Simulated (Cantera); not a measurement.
A perfectly stirred reactor is fed with C₂H₄ : O₂ : N₂ = 1 : 2.73 : 10.3 (molar parts), at 5.40 bar; it is adiabatic with a 600 K inlet, and is followed from long to short residence time, starting on the burning branch (τ in s: 0.34, 0.12, 0.039, 0.013, 0.0046, 0.0016, 0.00053, 0.00018, 6.2e-05).

Detailed kinetics in Cantera: GRI-Mech 3.0 (53 species, 325 reactions). GRI-Mech 3.0 was tuned for natural gas; its chemistry of ethylene as a main component is partial and can be far from experiment.

Task: Predict: blow-out, bracketed by the residence times tried; x(C₂H₄) at τ = 0.340 s; x(O₂) at τ = 0.340 s; x(OH) at τ = 0.340 s; x(NO₂) at τ = 0.340 s; x(CH₂) at τ = 0.340 s; x(C₂H₄) at τ = 4.60 ms; x(O₂) at τ = 4.60 ms; x(OH) at τ = 4.60 ms; x(NO₂) at τ = 4.60 ms; x(CH₂) at τ = 4.60 ms.

Result: 
```json
{
  "blow_out_bracketed_by_the_residence_times_tried": "burning at 62.0 µs, the shortest tried",
  "x(C₂H₄) at τ = 0.340 s": "4.23e-8",
  "x(O₂) at τ = 0.340 s": "0.00338",
  "x(OH) at τ = 0.340 s": "0.00494",
  "x(NO₂) at τ = 0.340 s": "7.64e-7",
  "x(CH₂) at τ = 0.340 s": "6.73e-9",
  "x(C₂H₄) at τ = 4.60 ms": "2.79e-6",
  "x(O₂) at τ = 4.60 ms": "0.00444",
  "x(OH) at τ = 4.60 ms": "0.00557",
  "x(NO₂) at τ = 4.60 ms": "6.11e-7",
  "x(CH₂) at τ = 4.60 ms": "4.41e-7"
}
```
